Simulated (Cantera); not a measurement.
**Reactions in the system Ca-F-S**

Source: NASA polynomial tables (part measured, part estimated), evaluated in Cantera. Values are per mole of reaction as written; species without (g) are pure solids or liquids, kept so even where they would boil at 1 bar.

CaS + 3 CaF2 ⇌ 4 Ca(g) + SF6(g)

```json
[
 {"T (K)": "300", "ΔH° (kJ)": "3641.5", "ΔS° (J/K)": "648.3", "ΔG° (kJ)": "3447.0", "log10 K": "-600.16", "condensed phases": "CaS(s), CaF2(s)"},
 {"T (K)": "1350", "ΔH° (kJ)": "3551.4", "ΔS° (J/K)": "527.9", "ΔG° (kJ)": "2838.8", "log10 K": "-109.84", "condensed phases": "CaS(s), CaF2(s)"},
 {"T (K)": "1425", "ΔH° (kJ)": "3527.4", "ΔS° (J/K)": "510.8", "ΔG° (kJ)": "2799.5", "log10 K": "-102.62", "condensed phases": "CaS(s), CaF2(s)"},
 {"T (K)": "1500", "ΔH° (kJ)": "3513.2", "ΔS° (J/K)": "501.1", "ΔG° (kJ)": "2761.6", "log10 K": "-96.16", "condensed phases": "CaS(s), CaF2(s)"},
 {"T (K)": "1575", "ΔH° (kJ)": "3498.8", "ΔS° (J/K)": "491.8", "ΔG° (kJ)": "2724.3", "log10 K": "-90.35", "condensed phases": "CaS(s), CaF2(s)"},
 {"T (K)": "1650", "ΔH° (kJ)": "3484.3", "ΔS° (J/K)": "482.7", "ΔG° (kJ)": "2687.8", "log10 K": "-85.09", "condensed phases": "CaS(s), CaF2(s)"},
 {"T (K)": "1725", "ΔH° (kJ)": "3383.2", "ΔS° (J/K)": "422.9", "ΔG° (kJ)": "2653.7", "log10 K": "-80.35", "condensed phases": "CaS(s), CaF2(l)"},
 {"T (K)": "1800", "ΔH° (kJ)": "3374.2", "ΔS° (J/K)": "417.8", "ΔG° (kJ)": "2622.2", "log10 K": "-76.09", "condensed phases": "CaS(s), CaF2(l)"},
 {"T (K)": "1875", "ΔH° (kJ)": "3365.3", "ΔS° (J/K)": "413.0", "ΔG° (kJ)": "2591.0", "log10 K": "-72.18", "condensed phases": "CaS(s), CaF2(l)"},
 {"T (K)": "1950", "ΔH° (kJ)": "3356.4", "ΔS° (J/K)": "408.3", "ΔG° (kJ)": "2560.2", "log10 K": "-68.58", "condensed phases": "CaS(s), CaF2(l)"},
 {"T (K)": "2025", "ΔH° (kJ)": "3347.6", "ΔS° (J/K)": "403.9", "ΔG° (kJ)": "2529.7", "log10 K": "-65.25", "condensed phases": "CaS(s), CaF2(l)"},
 {"T (K)": "2100", "ΔH° (kJ)": "3338.7", "ΔS° (J/K)": "399.6", "ΔG° (kJ)": "2499.6", "log10 K": "-62.17", "condensed phases": "CaS(s), CaF2(l)"}
]
```
